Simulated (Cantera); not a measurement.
Feed: 1 mol TiN, 0.02 mol H₂, held at 2723.15 K and 0.900 Torr.

Method: chemical equilibrium by Gibbs-energy minimisation in Cantera with the NASA 1993 tables (ideal gas, pure condensed phases). Candidate condensed phases: Ti, TiN; 10 gas species. Rates play no part.

Base state: Ti 0.649, N₂ 0.325, H 0.0256, H₂ 0.000204, N 3.21e-5 (mole fractions); condensed: gas only.

Problem. What changes in the equilibrium state with this change: temperature from 2723.15 K to 1500 K?

Solution. 
```json
[
 {"species": "H₂", "before": "0.000204", "after": "0.999"},
 {"species": "H", "before": "0.0256", "after": "0.000508"},
 {"species": "Ti", "before": "0.649", "after": "3.12e-8"},
 {"species": "N₂", "before": "0.325", "after": "1.56e-8"},
 {"species": "N", "before": "3.21e-5", "after": "<1e-9"},
 {"species": "TiN(s), mol", "before": "0", "after": "1.00"}
]
```
TiN: taken at fixed stoichiometry.
